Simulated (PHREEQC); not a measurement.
0.1 mol of Celestite (SrSO4) is brought to equilibrium with 1 kg of water holding 0.01 mol/kgw NaCl, at 45 °C, the pH being set by adding NaOH or HCl. Oxygen alone is held at its pressure in air (log pO2 = -0.68). CO2 from the air is kept out. The run lets Celestite, Mirabilite precipitate or redissolve, and no other solid.

Base run: PHREEQC, ion-association model, wateq4f.dat. Each further column changes one thing. The table gives dissolved Sr (mol/kgw).

```tsv
pH	base	temperature from 45 to 90 °C	temperature from 45 to 20 °C
3	0.000807	0.000637	0.000854
4	0.000762	0.000552	0.000821
5	0.000758	0.000543	0.000818
5.5	0.000757	0.000543	0.000818
6.5	0.000757	0.000542	0.000818
7.5	0.000757	0.000542	0.000818
8.5	0.000757	0.000544	0.000818
9	0.000758	0.000547	0.000818
10	0.000763	0.000582	0.000819
11	0.000809	0.000858	0.000828
```

At this temperature some constants are extrapolated from 25 °C, and those without enthalpy data are left unchanged.
